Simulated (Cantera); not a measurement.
# Premixed flame

A freely propagating, adiabatic, planar premixed flame of 3.62 % C2H6, 17.8 % O2, 78.5 % N2, unburnt at 498 K and 0.480 bar; mixture-averaged transport, grid criteria slope 0.08 and curve 0.16, no radiation.

Model: GRI-Mech 3.0 (53 species, 325 reactions), integrated in Cantera. Burning velocities carry a grid error of a few per cent, more on coarse grids.

```tsv
z (mm)	T (K)	u (m/s)	x C2H6	x O2	x H2O	x NO2	x N2O	x CH2CO
-2.67	499	0.597	0.0362	0.178	0.000128	<1e-8	<1e-8	2.42e-8
-1.78	502	0.601	0.0361	0.178	0.000614	<1e-8	<1e-8	1.81e-7
-1.33	511	0.614	0.0360	0.177	0.00202	<1e-8	<1e-8	1.05e-6
-0.889	566	0.682	0.0350	0.172	0.00851	3.96e-8	<1e-8	1.02e-5
-0.444	854	1.04	0.0257	0.147	0.0361	1.12e-7	<1e-8	0.000126
-0.222	1169	1.45	0.0122	0.118	0.0622	3.85e-8	2.11e-8	0.000365
0	1480	1.85	0.00105	0.0847	0.0866	<1e-8	4.64e-8	0.000466
0.222	1593	1.99	4.04e-6	0.0671	0.0957	<1e-8	8.39e-8	8.09e-5
0.444	1634	2.03	<1e-8	0.0607	0.0972	<1e-8	1.11e-7	3.77e-6
0.889	1689	2.09	<1e-8	0.0560	0.0975	<1e-8	1.31e-7	<1e-8
1.78	1754	2.16	<1e-8	0.0532	0.0993	<1e-8	1.47e-7	<1e-8
3.56	1817	2.23	<1e-8	0.0515	0.102	<1e-8	1.79e-7	<1e-8
7.11	1864	2.28	<1e-8	0.0505	0.105	<1e-8	2.20e-7	<1e-8
```
x: mole fraction of selected species; z is measured from the peak of heat release.

| Quantity | Result |
|---|---|
| laminar burning velocity | 59.6 cm/s |
| thermal thickness | 0.889 mm |
| peak x(CH2CO) | 0.000514 |
| grid points | 134 |
